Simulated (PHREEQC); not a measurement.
Part of a PHREEQC output (ion-association model, wateq4f.dat) (species under 1e-09 mol/kgw left out):

```
Initial solution 1.

-----------------------------Solution composition------------------------------

	Elements           Molality       Moles

	Cl                1.380e-04   1.380e-04
	Pb                6.900e-05   6.900e-05

----------------------------Description of solution----------------------------

                                       pH  =   5.946      Charge balance
                                       pe  =   4.000
                        Activity of water  =   1.000
                 Ionic strength (mol/kgw)  =   2.047e-04
                       Mass of water (kg)  =   1.000e+00
                 Total alkalinity (eq/kg)  =   1.609e-20
                       Temperature (°C)  =  50.00
                  Electrical balance (eq)  =   2.471e-19
 Percent error, 100*(Cat-|An|)/(Cat+|An|)  =   0.00
                               Iterations  =   6
                                  Total H  = 1.110124e+02
                                  Total O  = 5.550622e+01

----------------------------Distribution of species----------------------------

                                               Log       Log       Log    mole V
   Species          Molality    Activity  Molality  Activity     Gamma  cm³/mol

   H+              1.151e-06   1.132e-06    -5.939    -5.946    -0.007      0.00
   OH-             4.772e-08   4.690e-08    -7.321    -7.329    -0.008     (0)
   H2O             5.551e+01   1.000e+00     1.744    -0.000     0.000     18.23
Cl            1.380e-04
   Cl-             1.374e-04   1.350e-04    -3.862    -3.870    -0.008     (0)
   PbCl+           6.084e-07   5.980e-07    -6.216    -6.223    -0.008     (0)
Pb            6.900e-05
   Pb+2            6.729e-05   6.279e-05    -4.172    -4.202    -0.030     (0)
   PbOH+           1.101e-06   1.082e-06    -5.958    -5.966    -0.008     (0)
   PbCl+           6.084e-07   5.980e-07    -6.216    -6.223    -0.008     (0)
   Pb2OH+3         1.777e-09   1.521e-09    -8.750    -8.818    -0.068     (0)

------------------------------Saturation indices-------------------------------

  Phase               SI** log IAP   log K(323 K,   1 atm)

  Cotunnite        -7.49    -11.94   -4.45  PbCl2
  H2(g)           -19.89    -23.14   -3.25  H2
  H2O(g)           -0.91     -0.00    0.91  H2O
  Litharge         -4.10      7.69   11.79  PbO
  Massicot         -4.27      7.69   11.96  PbO
  Minium          -24.90     42.96   67.86  Pb3O4
  O2(g)           -35.62    -38.65   -3.03  O2
  Pb(OH)2           0.33      7.69    7.36  Pb(OH)2
  Pb2O(OH)2       -10.82     15.38   26.20  PbO:Pb(OH)2
  Pb2O3           -25.77     35.27   61.04  Pb2O3
  PbMetal         -16.49    -12.20    4.29  Pb
  PbO:0.3H2O       -5.29      7.69   12.98  PbO:0.33H2O
  Plattnerite     -17.71     27.58   45.29  PbO2

**For a gas, SI = log10(fugacity). Fugacity = pressure * phi / 1 atm.
  For ideal gases, phi = 1.
```

What share of the Pb does its main species hold, and what mean charge does dissolved Pb carry?

Pb+2 holds 98 % of the Pb; over all its species the charge per Pb is 1.98.

Precipitation was switched off in this run. Examples of supersaturated solids here: Pb(OH)2. Others may be too. Complexes and solids missing from the database can't appear. Constants without temperature data keep their 25 °C values here. Rows of some solids may be left out of the saturation table. The pe isn't typed and stays at its default of 4, so the indices of metals, sulfur and redox gases mean little. Solids whose constants lack an enthalpy keep their 25 °C log K in the table.
